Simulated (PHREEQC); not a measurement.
PHREEQC input (ion-association model, wateq4f.dat):

```
SOLUTION 1
  temp 30
  units mmol/kgw
  pH 7 charge
  Cs 4.9
  C(4) 0.089
END
```

Output (species under 1e-08 mol/kgw left out):

```
Initial solution 1.

-----------------------------Solution composition------------------------------

	Elements           Molality       Moles

	C(4)              8.900e-05   8.900e-05
	Cs                4.900e-03   4.900e-03

----------------------------Description of solution----------------------------

                                       pH  =  11.480      Charge balance
                                       pe  =   4.000
                        Activity of water  =   1.000
                 Ionic strength (mol/kgw)  =   4.985e-03
                       Mass of water (kg)  =   1.000e+00
                 Total alkalinity (eq/kg)  =   4.900e-03
                       Total CO2 (mol/kg)  =   8.900e-05
                       Temperature (°C)  =  30.00
                  Electrical balance (eq)  =  -3.873e-12
 Percent error, 100*(Cat-|An|)/(Cat+|An|)  =  -0.00
                               Iterations  =   9
                                  Total H  = 1.110172e+02
                                  Total O  = 5.551121e+01

----------------------------Distribution of species----------------------------

                                               Log       Log       Log    mole V
   Species          Molality    Activity  Molality  Activity     Gamma  cm³/mol

   OH-             4.726e-03   4.375e-03    -2.325    -2.359    -0.034     (0)
   H2O             5.551e+01   9.998e-01     1.744    -0.000     0.000     18.09
C(4)          8.900e-05
   CO3-2           8.465e-05   6.289e-05    -4.072    -4.201    -0.129     (0)
   HCO3-           4.347e-06   4.036e-06    -5.362    -5.394    -0.032     (0)
Cs            4.900e-03
   Cs+             4.900e-03   4.540e-03    -2.310    -2.343    -0.033     (0)

------------------------------Saturation indices-------------------------------

  Phase               SI** log IAP   log K(303 K,   1 atm)

  CO2(g)           -9.02    -10.55   -1.52  CO2
  H2(g)           -30.96    -34.13   -3.17  H2
  H2O(g)           -1.38     -0.00    1.38  H2O
  O2(g)           -19.60    -22.53   -2.93  O2

**For a gas, SI = log10(fugacity). Fugacity = pressure * phi / 1 atm.
  For ideal gases, phi = 1.
```

No solid was allowed to form. Complexes and solids missing from the database can't appear. Rows of some solids may be left out of the saturation table. The pe isn't typed and stays at its default of 4, so the indices of metals, sulfur and redox gases mean little.
